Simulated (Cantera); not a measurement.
Feed: 1 mol SiH4, a varied amount of N2O, 0.14 mol CO2, at 67.0 Pa.

Equilibrium computed with Cantera from the NASA thermochemical tables; the gas is ideal and each condensed phase is pure. Candidate condensed phases: C, C6H6, C7H8, C8H18, H2O, Si, SiC, SiO2, Si2N2O, Si3N4; 151 gas species. Mutual solubility and eutectic melting of coexisting phases are not modelled. The tables hold silica as quartz up to 1696 K and as liquid above; real silica turns to tridymite and cristobalite and melts near 1996 K. The numbers say what is thermodynamically allowed, not how fast it happens.

### Question
What condenses at these points (T in °C, n(N2O) in mol): (1650, 0.33); (850, 0.43); (1750, 0.25); (1250, 0.15); (550, 1.2); (1450, 0.55); (1150, 0.33); (1550, 0.2)?

### Answer
| T (°C) | n(N2O) in mol | condensed phases | Si condensed (%) |
|---|---|---|---|
| 1650 | 0.33 | Si + SiC | 41.3 |
| 850 | 0.43 | C + SiC + SiO2 + Si2N2O | 100.0 |
| 1750 | 0.25 | Si | 30.6 |
| 1250 | 0.15 | Si + SiC + Si2N2O | 72.3 |
| 550 | 1.2 | C + SiO2 + Si2N2O | 100.0 |
| 1450 | 0.55 | Si + SiC | 21.4 |
| 1150 | 0.33 | SiC + SiO2 + Si2N2O | 76.3 |
| 1550 | 0.2 | Si + SiC | 55.2 |
